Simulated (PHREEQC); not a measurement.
Solution (85 °C): 0.0029 mol/kgw CaCl2, 0.00019 mol/kgw Na2SO4 and 0.00043 mol/kgw MgSO4. Closed to the air; pH follows from the charge balance.

Model: ion-association model, wateq4f.dat, run in PHREEQC.

### Question
Give the saturation index SI = log(IAP/K) of Brucite (Mg(OH)2), Gypsum (CaSO4:2H2O), Epsomite (MgSO4:7H2O), before anything precipitates. Which could form?

### Answer
Brucite -4.67; Gypsum -1.57; Epsomite -5.40. All of them are undersaturated.

Away from 25 °C the constants follow the database's enthalpies or fits; those with neither stay at their 25 °C values.
